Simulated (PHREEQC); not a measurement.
Synthetic water in mmol/kgw, 25 °C, pH 6.73, pe 11.2:

```tsv
constituent	mmol/kgw
Na	0.813
K	0.305
Ca	1.61
Mg	0.0576
Cl	1.49
S(6)	0.912
Alkalinity (meq/kgw)	1.19
N(5)	0.00537
O(0) (counted as O atoms)	0.0111
Ba	0.00797
```

Valence states are taken as typed.

Equilibrium calculation in PHREEQC: ion-association model, phreeqc.dat.

Question: The ionic strength comes out as 0.00658 mol/kgw. What activity coefficients do Cl-, Mg+2, NaSO4-, KSO4-, CaHCO3+ get?

Answer: Cl- 0.92, Mg+2 0.72, NaSO4- 0.92, KSO4- 0.92, CaHCO3+ 0.92.

No solid was allowed to form. The solution is supersaturated, for example in Barite, so a real one may precipitate; this is no full list.
